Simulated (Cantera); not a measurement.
Cantera with NASA thermochemical tables; ideal gases at 1 bar, condensed phases pure. Values are per mole of reaction as written; species without (g) are pure solids or liquids, kept so even where they would boil at 1 bar.

CrN + Cr2O3 ⇌ CrO3(g) + Cr2N

```
T (K)  ΔH° (kJ)  ΔS° (J/K)  ΔG° (kJ)  log10 K
-----  --------  ---------  --------  -------
300         [?]        [?]       [?]      [?]
473       828.5      199.1     734.3   -81.09
673         [?]        [?]       [?]      [?]
873       821.9      188.8     657.1   -39.31
1073      819.6      186.4     619.6   -30.16
1273      818.0      185.1     582.4   -23.90
```

Q: What belongs in the gaps?

A: 
- 300, ΔH° (kJ): 833.9
- 300, ΔS° (J/K): 213.8
- 300, ΔG° (kJ): 769.7
- 300, log10 K: -134.02
- 673, ΔH° (kJ): 824.9
- 673, ΔS° (J/K): 192.7
- 673, ΔG° (kJ): 695.2
- 673, log10 K: -53.96
